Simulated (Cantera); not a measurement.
# Ignition delay

Mixture: C2H4 : O2 : N2 = 1 : 5.88 : 22.1 (molar parts), equivalence ratio 0.51, at 1.48 atm, adiabatic and at constant pressure. Ignition delay is the time to a rise of 400 K.

Detailed kinetics in Cantera: GRI-Mech 3.0 (53 species, 325 reactions). GRI-Mech 3.0 was tuned for natural gas; its chemistry of ethylene as a main component is partial and can be far from experiment. Where the delays flatten at high temperature, the 400 K rule measures the pace of heat release, not the induction time.

| T0 (K) | delay (ms) |
|---|---|
| 1100 | 5.64 |
| 1150 | 1.32 |
| 1200 | 0.358 |
| 1250 | 0.158 |
| 1300 | 0.0942 |
| 1350 | 0.0644 |
| 1400 | 0.0474 |
| 1450 | 0.0366 |
| 1500 | 0.0292 |
| 1550 | 0.0239 |

- apparent activation energy between 1450 and 1550 K = 80 kJ/mol
